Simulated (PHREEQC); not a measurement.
Predominance of Al at 40 °C: total Al 2e-08 mol/kgw, in an inert sodium salt; pH is set by adding NaOH or an inert acid, and the ionic strength runs from 0.10 to 0.15 mol/kgw over the map. No CO2 enters from the air. The second axis is log10 of total F in mol/kgw; Al is present as Al, under 0.21 atm of O2. Only these solids could form: Gibbsite.  Each point names the form that holds most of the Al.

Model: ion-association model, wateq4f.dat, run in PHREEQC.

```
log total F | pH from 2 to 12 in steps of 0.62
  -2.6 | c c c c c c c c c a a a a a a a a
  -3.1 | d c c c c c c c c a a a a a a a a
  -3.6 | d d d c c c c c a a a a a a a a a
  -4.1 | e d d d d d d a a a a a a a a a a
  -4.6 | e d d d d d d a a a a a a a a a a
  -5.1 | e e e d d d f a a a a a a a a a a
  -5.6 | b e e e e e f a a a a a a a a a a
  -6.1 | b b e e e e f a a a a a a a a a a
  -6.6 | b b b b b f f a a a a a a a a a a
  -7.1 | b b b b b f f a a a a a a a a a a
  -7.6 | b b b b b f f a a a a a a a a a a
  -8.1 | b b b b b f f a a a a a a a a a a
  -8.6 | b b b b b f f a a a a a a a a a a
```

Key: a = Al(OH)4-, b = Al+3, c = AlF3 (aq), d = AlF2+, e = AlF+2, f = Al(OH)2+.

Phases and species missing from the database can't appear, and slow reactions may keep a real system off this map. Constants without temperature data keep their 25 °C values here. Fluoro complexes past AlF4- and FeF3 are missing from the database.
